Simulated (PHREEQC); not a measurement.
PHREEQC input (ion-association model, phreeqc.dat):

```
SOLUTION 1
  temp 10
  units mmol/kgw
  pH 2.86
  pe 10.5
  Na 7.01 charge
  K 0.0553
  Ca 9.61
  Mg 6.4
  Cl 5.85
  S(6) 17.8
  Mn(2) 0.24
  N(5) 0.0234
  Cu(2) 0.0115
END
```

Output (species under 1e-12 mol/kgw left out):

```
Initial solution 1.

-----------------------------Solution composition------------------------------

	Elements           Molality       Moles

	Ca                9.610e-03   9.610e-03
	Cl                5.850e-03   5.850e-03
	Cu(2)             1.150e-05   1.150e-05
	K                 5.530e-05   5.530e-05
	Mg                6.400e-03   6.400e-03
	Mn(2)             2.400e-04   2.400e-04
	N(5)              2.340e-05   2.340e-05
	Na                6.577e-03   6.577e-03  Charge balance
	S(6)              1.780e-02   1.780e-02

----------------------------Description of solution----------------------------

                                       pH  =   2.860
                                       pe  =  10.500
    Specific Conductance (µS/cm,  10°C)  = 2496
                        Density (g/cm³)  =   1.00225
                               Volume (L)  =   1.00038
                        Activity of water  =   0.999
                 Ionic strength (mol/kgw)  =   5.486e-02
                       Mass of water (kg)  =   1.000e+00
                 Total alkalinity (eq/kg)  =  -2.318e-03
                       Temperature (°C)  =  10.00
                  Electrical balance (eq)  =   1.214e-16
 Percent error, 100*(Cat-|An|)/(Cat+|An|)  =   0.00
                               Iterations  =   9
                                  Total H  = 1.110148e+02
                                  Total O  = 5.557749e+01

----------------------------Distribution of species----------------------------

                                               Log       Log       Log    mole V
   Species          Molality    Activity  Molality  Activity     Gamma  cm³/mol

   H+              1.618e-03   1.380e-03    -2.791    -2.860    -0.069      0.00
   OH-             2.632e-12   2.129e-12   -11.580   -11.672    -0.092     -4.79
   H2O             5.551e+01   9.993e-01     1.744    -0.000     0.000     18.02
Ca            9.610e-03
   Ca+2            6.802e-03   3.193e-03    -2.167    -2.496    -0.328    -17.97
   CaSO4           2.782e-03   2.817e-03    -2.556    -2.550     0.005      6.79
   CaHSO4+         2.586e-05   2.120e-05    -4.587    -4.674    -0.086     (0)
Cl            5.850e-03
   Cl-             5.848e-03   4.749e-03    -2.233    -2.323    -0.090     17.54
   MnCl+           1.987e-06   1.636e-06    -5.702    -5.786    -0.084     -8.02
   CuCl+           2.683e-08   2.184e-08    -7.571    -7.661    -0.089      5.74
   MnCl2           3.350e-09   3.392e-09    -8.475    -8.470     0.005    109.25
   CuCl2           4.637e-11   4.696e-11   -10.334   -10.328     0.005      8.95
   MnCl3-          5.389e-12   4.438e-12   -11.268   -11.353    -0.084     44.13
Cu(2)         1.150e-05
   Cu+2            7.734e-06   3.703e-06    -5.112    -5.431    -0.320    -26.12
   CuSO4           3.740e-06   3.787e-06    -5.427    -5.422     0.005     10.72
   CuCl+           2.683e-08   2.184e-08    -7.571    -7.661    -0.089      5.74
   CuCl2           4.637e-11   4.696e-11   -10.334   -10.328     0.005      8.95
   CuOH+           3.293e-11   2.680e-11   -10.482   -10.572    -0.089     (0)
K             5.530e-05
   K+              5.373e-05   4.355e-05    -4.270    -4.361    -0.091      8.55
   KSO4-           1.570e-06   1.298e-06    -5.804    -5.887    -0.083     33.70
Mg            6.400e-03
   Mg+2            4.525e-03   2.178e-03    -2.344    -2.662    -0.317    -20.78
   MgSO4           1.875e-03   1.899e-03    -2.727    -2.721     0.005      5.12
   MgOH+           1.645e-12   1.375e-12   -11.784   -11.862    -0.078     (0)
Mn(2)         2.400e-04
   Mn+2            1.766e-04   8.457e-05    -3.753    -4.073    -0.320    -19.14
   MnSO4           6.138e-05   6.216e-05    -4.212    -4.206     0.005     30.96
   MnCl+           1.987e-06   1.636e-06    -5.702    -5.786    -0.084     -8.02
   MnCl2           3.350e-09   3.392e-09    -8.475    -8.470     0.005    109.25
   MnCl3-          5.389e-12   4.438e-12   -11.268   -11.353    -0.084     44.13
N(5)          2.340e-05
   NO3-            2.340e-05   1.881e-05    -4.631    -4.726    -0.095     27.83
Na            6.577e-03
   Na+             6.415e-03   5.282e-03    -2.193    -2.277    -0.084     -2.18
   NaSO4-          1.618e-04   1.338e-04    -3.791    -3.874    -0.083     15.65
S(6)          1.780e-02
   SO4-2           1.221e-02   5.587e-03    -1.913    -2.253    -0.340     12.40
   CaSO4           2.782e-03   2.817e-03    -2.556    -2.550     0.005      6.79
   MgSO4           1.875e-03   1.899e-03    -2.727    -2.721     0.005      5.12
   HSO4-           6.736e-04   5.522e-04    -3.172    -3.258    -0.086     39.06
   NaSO4-          1.618e-04   1.338e-04    -3.791    -3.874    -0.083     15.65
   MnSO4           6.138e-05   6.216e-05    -4.212    -4.206     0.005     30.96
   CaHSO4+         2.586e-05   2.120e-05    -4.587    -4.674    -0.086     (0)
   CuSO4           3.740e-06   3.787e-06    -5.427    -5.422     0.005     10.72
   KSO4-           1.570e-06   1.298e-06    -5.804    -5.887    -0.083     33.70

------------------------------Saturation indices-------------------------------

  Phase               SI** log IAP   log K(283 K,   1 atm)

  Gypsum           -0.16     -4.75   -4.59  CaSO4:2H2O
  H2(g)           -26.75    -29.80   -3.05  H2
  H2O(g)           -1.91     -0.00    1.91  H2O
  Halite           -6.16     -4.60    1.56  NaCl
  Hausmannite     -33.28     31.66   64.94  Mn3O4
  Manganite       -10.33     15.01   25.34  MnOOH
  O2(g)           -35.11    -37.87   -2.77  O2
  Pyrochroite     -13.55      1.65   15.20  Mn(OH)2
  Pyrolusite      -15.54     28.37   43.91  MnO2:H2O
  Sylvite          -7.51     -6.68    0.82  KCl

**For a gas, SI = log10(fugacity). Fugacity = pressure * phi / 1 atm.
  For ideal gases, phi = 1.
```

This is a speciation only: nothing precipitates in the calculation. Species that the database lacks are ignored. Constants without temperature data keep their 25 °C values here. Rows of some solids may be left out of the saturation table. Solids whose constants lack an enthalpy keep their 25 °C log K in the table.
